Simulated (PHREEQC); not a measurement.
PHREEQC input (ion-association model, phreeqc.dat):

```
SOLUTION 1
  temp 74
  units mol/kgw
  pH 7 charge
  P 0.012
  K 0.012
  F 0.138
END
```

Output (species under 1e-08 mol/kgw left out):

```
Initial solution 1.

-----------------------------Solution composition------------------------------

	Elements           Molality       Moles

	F                 1.380e-01   1.380e-01
	K                 1.200e-02   1.200e-02
	P                 1.200e-02   1.200e-02

----------------------------Description of solution----------------------------

                                       pH  =   2.315      Charge balance
                                       pe  =   4.000
    Specific Conductance (µS/cm,  74°C)  = 7162
                        Density (g/cm³)  =   0.97746
                               Volume (L)  =   1.02756
                        Activity of water  =   0.997
                 Ionic strength (mol/kgw)  =   1.747e-02
                       Mass of water (kg)  =   1.000e+00
                 Total alkalinity (eq/kg)  =  -1.380e-01
                       Temperature (°C)  =  74.00
                  Electrical balance (eq)  =   2.527e-11
 Percent error, 100*(Cat-|An|)/(Cat+|An|)  =   0.00
                               Iterations  =   9
                                  Total H  = 1.111744e+02
                                  Total O  = 5.555422e+01

----------------------------Distribution of species----------------------------

                                               Log       Log       Log    mole V
   Species          Molality    Activity  Molality  Activity     Gamma  cm³/mol

   H+              5.472e-03   4.842e-03    -2.262    -2.315    -0.053      0.00
   H2O             5.551e+01   9.972e-01     1.744    -0.001     0.000     18.47
F             1.380e-01
   HF              1.225e-01   1.230e-01    -0.912    -0.910     0.002     13.81
   F-              7.527e-03   6.489e-03    -2.123    -2.188    -0.064     -2.22
   HF2-            4.008e-03   3.469e-03    -2.397    -2.460    -0.063     22.56
K             1.200e-02
   K+              1.200e-02   1.035e-02    -1.921    -1.985    -0.064     10.00
P             1.200e-02
   H3PO4           6.063e-03   6.088e-03    -2.217    -2.216     0.002     48.97
   H2PO4-          5.937e-03   5.171e-03    -2.226    -2.286    -0.060     31.78
   HPO4-2          1.471e-07   8.394e-08    -6.833    -7.076    -0.244      3.97

------------------------------Saturation indices-------------------------------

  Phase               SI** log IAP   log K(347 K,   1 atm)

  H2(g)           -12.83    -15.96   -3.13  H2
  H2O(g)           -0.44     -0.00    0.44  H2O
  O2(g)           -43.78    -46.88   -3.10  O2

**For a gas, SI = log10(fugacity). Fugacity = pressure * phi / 1 atm.
  For ideal gases, phi = 1.
```

Precipitation was switched off in this run. Constants without temperature data keep their 25 °C values here. Rows of some solids may be left out of the saturation table. The pe isn't typed and stays at its default of 4, so the indices of metals, sulfur and redox gases mean little. The printed conductance leaves out ions that have no diffusion coefficient in the database. Solids whose constants lack an enthalpy keep their 25 °C log K in the table.
